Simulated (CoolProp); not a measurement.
A simple Rankine cycle with R1234ze(Z): condensing at 319.15 K, boiler at 2.22 MPa, turbine inlet 438 K, turbine efficiency 0.85, pump efficiency 0.6, no recuperator. Each further row changes one setting.

Values from CoolProp's reference Helmholtz-energy equation of state, Akasaka 2019.

```csv
case,thermal efficiency (%),net work (kJ/kg),heat in (kJ/kg),turbine exit temperature (K),volume ratio over the turbine
as stated,13.0,37.2,286,376.1,6.79
condensing temperature 311.15 K,14.3,…,297,369.5,8.61
boiler pressure 1.55 MPa,11.0,32.6,297,391.3,…
turbine efficiency 0.75,…,32.5,286,380.7,6.90
```

### Question
Complete the blanks.

### Answer

- condensing temperature 311.15 K, net work (kJ/kg): 42.3
- boiler pressure 1.55 MPa, volume ratio over the turbine: 4.50
- turbine efficiency 0.75, thermal efficiency (%): 11.4
